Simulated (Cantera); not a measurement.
Standard-state values (1 bar) from the NASA 1993 polynomials, evaluated with Cantera. Values are per mole of reaction as written; species without (g) are pure solids or liquids, kept so even where they would boil at 1 bar.

Problem. Between 300 and 823 K, where is each reaction favourable under standard conditions?
- 4 CsOH → 2 H2O(g) + 4 Cs + O2(g)
- 6 CsOH → 6 Cs + 3 H2(g) + 2 O3(g)

Solution. 
- 4 CsOH → 2 H2O(g) + 4 Cs + O2(g): ΔG° is 1025 kJ at 300 K and 787 kJ at 823 K; it stays positive (K < 1). ΔH° is 1096 kJ and ΔS° 376 J/K at 823 K.
- 6 CsOH → 6 Cs + 3 H2(g) + 2 O3(g): ΔG° is 2547 kJ at 300 K and 2184 kJ at 823 K; it stays positive (K < 1). ΔH° is 2668 kJ and ΔS° 588 J/K at 823 K.
